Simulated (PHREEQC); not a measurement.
Predominance of As at 25 °C: total As 0.0002 mol/kgw, in an inert sodium salt; pH is set by adding NaOH or an inert acid, and the ionic strength runs from 0.10 to 0.25 mol/kgw over the map. No CO2 enters from the air. The second axis is pe, inside the stability field of water, with full redox equilibrium. Solids allowed: Arsenolite, As_native. Others were left out.  Each point names the form that holds most of the As.

Model: ion-association model, wateq4f.dat, run in PHREEQC.

### Question
Which form predominates at each of these points? (1) pH 4, pe 8 (Eh 0.47 V); (2) pH 2, pe 3.5 (Eh 0.21 V); (3) pH 13, pe -7 (Eh -0.41 V); (4) pH 9, pe 5 (Eh 0.30 V); (5) pH 13, pe 2 (Eh 0.12 V); (6) pH 1, pe 17 (Eh 1.01 V).

### Answer
(1) H2AsO4-; (2) H3AsO3 (aq); (3) AsO4-3; (4) HAsO4-2; (5) AsO4-3; (6) H3AsO4 (aq).

Phases and species missing from the database can't appear, and slow reactions may keep a real system off this map.
